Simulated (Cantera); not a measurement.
An isothermal, constant-pressure homogeneous reactor starts with C2H6 : O2 : N2 = 0.016 : 0.045 : 1 (molar parts), at 1025 K and 1.01 bar. Integrator tolerance rtol = 1e-08.

Model: GRI-Mech 3.0 (53 species, 325 reactions), integrated in Cantera. The temperature is held fixed by assumption; the heat of reaction is taken as removed at once.

Question: What does this change do: 0.072 parts H2 added?

Answer: 
| quantity | before | after |
|---|---|---|
| x(C2H6) at 40.0 s | 9.54e-9 (gas-phase equilibrium <1e-12) | 1.85e-5 (gas-phase equilibrium <1e-12) |
| x(O2) at 40.0 s | 1.59e-6 (gas-phase equilibrium <1e-12) | 8.91e-6 (gas-phase equilibrium <1e-12) |
| x(H2O) at 40.0 s | 0.0394 (gas-phase equilibrium 0.0313) | 0.0529 (gas-phase equilibrium 0.0384) |
| x(OH) at 40.0 s | 2.52e-10 (gas-phase equilibrium 3.18e-12) | 3.96e-11 (gas-phase equilibrium 1.74e-12) |
| x(H2O2) at 40.0 s | 2.36e-12 (gas-phase equilibrium <1e-12) | 7.88e-11 (gas-phase equilibrium <1e-12) |
| x(HO2) at 40.0 s | 9.95e-11 (gas-phase equilibrium <1e-12) | 3.94e-10 (gas-phase equilibrium <1e-12) |
